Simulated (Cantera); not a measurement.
Input: 1 mol CHF₃, 0.1 mol H₂, at 1675 °C and 7.50 Torr.

Cantera equilibrium calculation (NASA polynomials, part measured and part estimated; ideal gas, pure solids and liquids). Gases not in the tables: C₂F₆ and larger saturated fluorocarbons. Kinetics and transport are ignored.

```json
[
 {"species": "HF", "before": "0.706", "after": "0.767"},
 {"species": "H₂", "before": "3.07e-8", "after": "0.227"},
 {"species": "H", "before": "1.98e-6", "after": "0.00539"},
 {"species": "CF₄", "before": "0.242", "after": "<1e-9"},
 {"species": "CF₂", "before": "0.0352", "after": "5.62e-9"},
 {"species": "F", "before": "0.0151", "after": "6.02e-6"},
 {"species": "CF₃", "before": "0.00221", "after": "<1e-9"},
 {"species": "C₂H₂ (acetylene)", "before": "<1e-9", "after": "0.000123"},
 {"species": "CF", "before": "5.37e-5", "after": "2.14e-8"},
 {"species": "C(graphite), mol", "before": "0.525", "after": "0.999"}
]
```
Gas species are given as mole fractions.

Problem. Which change was made?
A. CHF₃ replaced by CF₄
B. H₂ from 0.1 to 0.6 mol
C. H₂ from 0.1 to 1.9 mol
D. temperature from 1675 °C to 602 °C

Solution. C, H₂ from 0.1 to 1.9 mol
